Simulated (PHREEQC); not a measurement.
## City or well water

A made-up water analysis in mg/L, 25 °C, pH 7.03, pe 10.8:

```json
[
 {"constituent": "Na", "mg/L": "23"},
 {"constituent": "K", "mg/L": "3.63"},
 {"constituent": "Ca", "mg/L": "13.4"},
 {"constituent": "Mg", "mg/L": "4.63"},
 {"constituent": "Cl", "mg/L": "26.6"},
 {"constituent": "S(6) as SO4", "mg/L": "27.3"},
 {"constituent": "Alkalinity as HCO3", "mg/L": "52.7"},
 {"constituent": "Si as SiO2", "mg/L": "1.27"},
 {"constituent": "F", "mg/L": "0.144"},
 {"constituent": "Ni", "mg/L": "0.095"},
 {"constituent": "O(0) (dissolved oxygen)", "mg/L": "0.355"},
 {"constituent": "Ba", "mg/L": "2.75"}
]
```

Valence states are taken as typed.

All values are PHREEQC results (ion-association model, wateq4f.dat), not measurements.

Each row changes one thing in this solution. Precipitation was switched off in this run.

```csv
case,CO2 (mol/kgw),Ba+2 (mol/kgw),CaSO4 (mol/kgw),MgSO4 (mol/kgw),CaHCO3+ (mol/kgw),BaSO4 (mol/kgw),SI of Quartz (SiO2),SI of Barite (BaSO4)
as made,0.000169,1.84e-5,1.06e-5,7.07e-6,2.77e-6,1.52e-6,-0.69,+1.45
Ba from 2.75 to 1.38 mg/L,0.000169,9.22e-6,1.06e-5,7.09e-6,2.77e-6,7.67e-7,-0.69,+1.16
pH from 7.03 to 7.53 at the same alkalinity,5.33e-5,1.84e-5,1.06e-5,7.06e-6,2.76e-6,1.52e-6,-0.70,+1.45
Si from 1.27 to 3.81 mg/L,0.000169,1.84e-5,1.06e-5,7.07e-6,2.77e-6,1.52e-6,-0.22,+1.45
temperature from 25 to 40 °C at the same typed pH,0.000149,1.83e-5,1.17e-5,9.79e-6,3.24e-6,1.48e-6,-0.91,+1.24
```

Some of these states are supersaturated (in Barite, for instance). Constants without temperature data keep their 25 °C values here. SiF6-2 is the database's only silicon fluoride. The database's nickel carbonate constants are estimates that later reviews lower a good deal.
